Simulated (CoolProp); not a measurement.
R1234yf at 285.95 K and 0.375 MPa flows at 0.1 m/s in a round tube of 2 mm bore and 45 µm roughness, fully developed (64/Re and Nu = 3.66 if laminar; Colebrook and Gnielinski if turbulent). Each further row changes one setting.

Values from CoolProp's reference Helmholtz-energy equation of state, Lemmon 2022.

```csv
case,Reynolds number,Darcy friction factor,pressure drop (Pa/m),heat-transfer coefficient (W/(m² K)),mass flow (kg/h)
as stated,336,___,9.54,23.3,___
velocity 0.2 m/s,672,0.0952,19.1,23.3,0.0453
diameter 4 mm,672,0.0952,2.38,___,0.0906
```

Task: Complete the blanks.

Result: 
- as stated, Darcy friction factor: 0.190
- as stated, mass flow (kg/h): 0.0226
- diameter 4 mm, heat-transfer coefficient (W/(m² K)): 11.6

Viscosity comes from a separate model (Bell 2016), an estimate that may be off by 10 % or more. Thermal conductivity comes from a separate model (Perkins 2011).
